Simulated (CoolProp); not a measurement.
A single-stage vapour-compression cycle with the fluid: evaporating at 288.15 K (dew point), condensing at 342.15 K (bubble point), superheat 5 K, subcooling 8 K, compressor efficiency 0.9, no pressure losses. The same conditions are run with several fluids, on thermodynamics alone (safety and materials aside).

Values from CoolProp's reference Helmholtz-energy equation of state of each fluid (R245fa: Akasaka 2015; R1234yf: Lemmon 2022; R152A: Outcalt 1996; R245ca: Zhou 2016; R407C: Lemmon 2003; R227EA: Lemmon 2016). Blends and air are pseudo-pure fits.

Q: Rank R245fa, R1234yf, R152A, R245ca, R407C, R227EA by cooling COP, highest first.

A: R245ca (3.99), R245fa (3.95), R152A (3.84), R1234yf (3.37), R227EA (3.27), R407C (3.07)

```csv
fluid,pressure ratio,discharge temperature (K),refrigerating effect (kJ/kg),volumetric capacity (kJ/m³)
R245fa,5.87,342.3,139,804
R1234yf,3.92,346.2,91.1,2500
R152A,4.21,363.8,211,2800
R245ca,6.34,342.2,150,567
R407C,4.43,368.4,125,3910
R227EA,4.39,342.2,64.8,1670
```

The compression ends wet for: R245ca; R227EA.
